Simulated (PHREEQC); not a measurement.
0.5 mol of Chalcedony (SiO2) is brought to equilibrium with 1 kg of water holding 0.0026 mol/kgw HCl, with rising amounts of Pb(NO3)2, at 25 °C. Oxygen alone is held at its pressure in air (log pO2 = -0.68). CO2 from the air is kept out. The run lets Chalcedony, Pb(OH)2 precipitate or redissolve, and no other solid.

Model: ion-association model, phreeqc.dat, run in PHREEQC.

Task: Predict PbNO3+ (mol/kgw) at Pb(NO3)2 added (mol) = 0.125, 0.229, 0.25.

Result: 
| Pb(NO3)2 added (mol) | PbNO3+ (mol/kgw) |
|---|---|
| 0.125 | 0.0540 |
| 0.229 | 0.124 |
| 0.25 | 0.140 |
